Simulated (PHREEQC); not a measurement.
PHREEQC input (ion-association model, wateq4f.dat):

```
SOLUTION 1
  temp 20
  units mol/kgw
  pH 7 charge
  N(-3) 0.0018
  C(4) 0.0042
  Na 0.0084
END
```

Output:

```
Initial solution 1.

-----------------------------Solution composition------------------------------

	Elements           Molality       Moles

	C(4)              4.200e-03   4.200e-03
	N(-3)             1.800e-03   1.800e-03
	Na                8.400e-03   8.400e-03

----------------------------Description of solution----------------------------

                                       pH  =  10.958      Charge balance
                                       pe  =   4.000
                        Activity of water  =   1.000
                 Ionic strength (mol/kgw)  =   1.151e-02
                       Mass of water (kg)  =   1.000e+00
                 Total alkalinity (eq/kg)  =   1.020e-02
                       Total CO2 (mol/kg)  =   4.200e-03
                       Temperature (°C)  =  20.00
                  Electrical balance (eq)  =  -3.686e-18
 Percent error, 100*(Cat-|An|)/(Cat+|An|)  =  -0.00
                               Iterations  =   9
                                  Total H  = 1.110192e+02
                                  Total O  = 5.551951e+01

----------------------------Distribution of species----------------------------

                                               Log       Log       Log    mole V
   Species          Molality    Activity  Molality  Activity     Gamma  cm³/mol

   OH-             6.885e-04   6.160e-04    -3.162    -3.210    -0.048     (0)
   H+              1.212e-11   1.102e-11   -10.917   -10.958    -0.041      0.00
   H2O             5.551e+01   9.997e-01     1.744    -0.000     0.000     18.05
C(4)          4.200e-03
   CO3-2           3.311e-03   2.175e-03    -2.480    -2.662    -0.182     (0)
   HCO3-           6.322e-04   5.692e-04    -3.199    -3.245    -0.046     (0)
   NaCO3-          2.546e-04   2.292e-04    -3.594    -3.640    -0.046     (0)
   NaHCO3          2.334e-06   2.341e-06    -5.632    -5.631     0.001     (0)
   CO2             1.507e-08   1.511e-08    -7.822    -7.821     0.001     (0)
H(0)          1.804e-33
   H2              9.018e-34   9.042e-34   -33.045   -33.044     0.001     (0)
N(-3)         1.800e-03
   NH3             1.746e-03   1.746e-03    -2.758    -2.758     0.000     (0)
   NH4+            5.392e-05   4.836e-05    -4.268    -4.315    -0.047     (0)
Na            8.400e-03
   Na+             8.143e-03   7.313e-03    -2.089    -2.136    -0.047     (0)
   NaCO3-          2.546e-04   2.292e-04    -3.594    -3.640    -0.046     (0)
   NaHCO3          2.334e-06   2.341e-06    -5.632    -5.631     0.001     (0)
O(0)          2.323e-28
   O2              1.161e-28   1.164e-28   -27.935   -27.934     0.001     (0)

------------------------------Saturation indices-------------------------------

  Phase               SI** log IAP   log K(293 K,   1 atm)

  CO2(g)           -6.41     -7.82   -1.41  CO2
  H2(g)           -29.92    -33.04   -3.13  H2
  H2O(g)           -1.64     -0.00    1.64  H2O
  Nahcolite        -4.79     -5.38   -0.59  NaHCO3
  Natron           -5.43     -6.94   -1.51  Na2CO3:10H2O
  NH3(g)           -4.63     -2.76    1.87  NH3
  O2(g)           -25.08    -27.93   -2.85  O2
  Thermonatrite    -7.09     -6.93    0.16  Na2CO3:H2O
  Trona           -11.75    -12.32   -0.57  NaHCO3:Na2CO3:2H2O

**For a gas, SI = log10(fugacity). Fugacity = pressure * phi / 1 atm.
  For ideal gases, phi = 1.
```

This is a speciation only: nothing precipitates in the calculation. Rows of some solids may be left out of the saturation table. The pe isn't typed and stays at its default of 4, so the indices of metals, sulfur and redox gases mean little.
